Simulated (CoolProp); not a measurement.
A single-stage vapour-compression cycle with the fluid: evaporating at 315.15 K (dew point), condensing at 370.15 K (bubble point), superheat 10 K, subcooling 8 K, compressor efficiency 0.85, no pressure losses. The same conditions are run with several fluids, on thermodynamics alone (safety and materials aside).

The numbers come from the reference Helmholtz-energy equation of state of each fluid (n-perfluoropentane: Gao 2022; R142b: Lemmon 2006; trans-2-butene: Lemmon 2005; 1,2-dichloroethane: Thol 2015; R1234ze(E): Thol 2016; n-butane: Bücker 2006) in CoolProp.

Rank n-perfluoropentane, R142b, trans-2-butene, 1,2-dichloroethane, R1234ze(E), n-butane by cooling COP, highest first.

1,2-dichloroethane (4.40), trans-2-butene (3.89), n-butane (3.77), R142b (3.74), R1234ze(E) (3.20), n-perfluoropentane (3.02)

```json
[
 {"fluid": "n-perfluoropentane", "pressure ratio": "4.56", "discharge temperature (K)": "370.1", "refrigerating effect (kJ/kg)": "42.0", "volumetric capacity (kJ/m³)": "758"},
 {"fluid": "R142b", "pressure ratio": "3.54", "discharge temperature (K)": "383.1", "refrigerating effect (kJ/kg)": "131", "volumetric capacity (kJ/m³)": "3050"},
 {"fluid": "trans-2-butene", "pressure ratio": "3.66", "discharge temperature (K)": "379.0", "refrigerating effect (kJ/kg)": "259", "volumetric capacity (kJ/m³)": "2300"},
 {"fluid": "1,2-dichloroethane", "pressure ratio": "6.76", "discharge temperature (K)": "402.6", "refrigerating effect (kJ/kg)": "292", "volumetric capacity (kJ/m³)": "242"},
 {"fluid": "R1234ze(E)", "pressure ratio": "3.52", "discharge temperature (K)": "381.6", "refrigerating effect (kJ/kg)": "89.5", "volumetric capacity (kJ/m³)": "3620"},
 {"fluid": "n-butane", "pressure ratio": "3.60", "discharge temperature (K)": "373.6", "refrigerating effect (kJ/kg)": "234", "volumetric capacity (kJ/m³)": "2230"}
]
```

The compression ends wet for: n-perfluoropentane.
